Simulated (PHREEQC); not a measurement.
0.18 mol of Pyrite (FeS2) reacts with 1 kg of water holding 0.025 mol CaCl2 at 25 °C by the database's rate law, with log area 1.7 (m² per mol), exponents 0.67, 0.5 (O2) and -0.11 (H+). Oxygen is held at 0.21 atm. No CO2 enters from the air. Precipitation was switched off in this run.

Computed with PHREEQC (ion-association model, phreeqc.dat).

### Question
Predict pH, dissolved Fe (mol/kgw) at time (s) = 796, 126000.

### Answer
```
time (s)    pH  dissolved Fe (mol/kgw)
--------  ----  ----------------------
796       5.13                 2.98e-6
126000    3.31                0.000295
```

Along this series the solution becomes supersaturated in solids that the run did not let form, among them Goethite. Complexes and solids missing from the database can't appear.
